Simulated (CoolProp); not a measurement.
Acetone at 293.15 K and 1.53 MPa is throttled through a valve to 0.696 MPa with no heat exchange. Each further row changes one setting.

The numbers come from the reference Helmholtz-energy equation of state, Lemmon 2006 in CoolProp. It is a short technical equation, of lower accuracy than the large ones.

```csv
case,temperature change (K),final density (kg/m³)
as stated,+0.3,791
outlet pressure 0.209 MPa,+0.5,790
outlet pressure 0.905 MPa,+0.2,791
```
